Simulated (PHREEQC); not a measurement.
PHREEQC input (ion-association model, wateq4f.dat):

```
SOLUTION 1
  temp 25
  units mmol/kgw
  pH 7 charge
  Cl 2.4
  N(-3) 2.4
  C(4) 32
  Na 64
END
```

Output (species under 1e-08 mol/kgw left out):

```
Initial solution 1.

-----------------------------Solution composition------------------------------

	Elements           Molality       Moles

	C(4)              3.200e-02   3.200e-02
	Cl                2.400e-03   2.400e-03
	N(-3)             2.400e-03   2.400e-03
	Na                6.400e-02   6.400e-02

----------------------------Description of solution----------------------------

                                       pH  =  10.849      Charge balance
                                       pe  =   4.000
                        Activity of water  =   0.998
                 Ionic strength (mol/kgw)  =   7.550e-02
                       Mass of water (kg)  =   1.000e+00
                 Total alkalinity (eq/kg)  =   6.400e-02
                       Total CO2 (mol/kg)  =   3.200e-02
                       Temperature (°C)  =  25.00
                  Electrical balance (eq)  =  -4.307e-12
 Percent error, 100*(Cat-|An|)/(Cat+|An|)  =  -0.00
                               Iterations  =   8
                                  Total H  = 1.110238e+02
                                  Total O  = 5.560312e+01

----------------------------Distribution of species----------------------------

                                               Log       Log       Log    mole V
   Species          Molality    Activity  Molality  Activity     Gamma  cm³/mol

   OH-             9.027e-04   7.064e-04    -3.044    -3.151    -0.106     (0)
   H2O             5.551e+01   9.984e-01     1.744    -0.001     0.000     18.07
C(4)          3.200e-02
   CO3-2           2.013e-02   8.452e-03    -1.696    -2.073    -0.377     (0)
   NaCO3-          8.641e-03   6.956e-03    -2.063    -2.158    -0.094     (0)
   HCO3-           3.168e-03   2.550e-03    -2.499    -2.593    -0.094     (0)
   NaHCO3          6.229e-05   6.338e-05    -4.206    -4.198     0.008     (0)
   CO2             7.985e-08   8.125e-08    -7.098    -7.090     0.008     (0)
Cl            2.400e-03
   Cl-             2.400e-03   1.883e-03    -2.620    -2.725    -0.105     (0)
N(-3)         2.400e-03
   NH3             2.328e-03   2.328e-03    -2.633    -2.633     0.000     (0)
   NH4+            7.248e-05   5.779e-05    -4.140    -4.238    -0.098     (0)
Na            6.400e-02
   Na+             5.530e-02   4.420e-02    -1.257    -1.355    -0.097     (0)
   NaCO3-          8.641e-03   6.956e-03    -2.063    -2.158    -0.094     (0)
   NaHCO3          6.229e-05   6.338e-05    -4.206    -4.198     0.008     (0)

------------------------------Saturation indices-------------------------------

  Phase               SI** log IAP   log K(298 K,   1 atm)

  CO2(g)           -5.62     -7.09   -1.47  CO2
  H2(g)           -29.70    -32.85   -3.15  H2
  H2O(g)           -1.51     -0.00    1.51  H2O
  Halite           -5.66     -4.08    1.58  NaCl
  Nahcolite        -3.40     -3.95   -0.55  NaHCO3
  Natron           -3.48     -4.79   -1.31  Na2CO3:10H2O
  NH3(g)           -4.40     -2.63    1.77  NH3
  O2(g)           -23.79    -26.68   -2.89  O2
  Thermonatrite    -4.91     -4.78    0.12  Na2CO3:H2O
  Trona            -7.94     -8.73   -0.80  NaHCO3:Na2CO3:2H2O

**For a gas, SI = log10(fugacity). Fugacity = pressure * phi / 1 atm.
  For ideal gases, phi = 1.
```

This is a speciation only: nothing precipitates in the calculation. Complexes and solids missing from the database can't appear. Rows of some solids may be left out of the saturation table. The pe isn't typed and stays at its default of 4, so the indices of metals, sulfur and redox gases mean little.
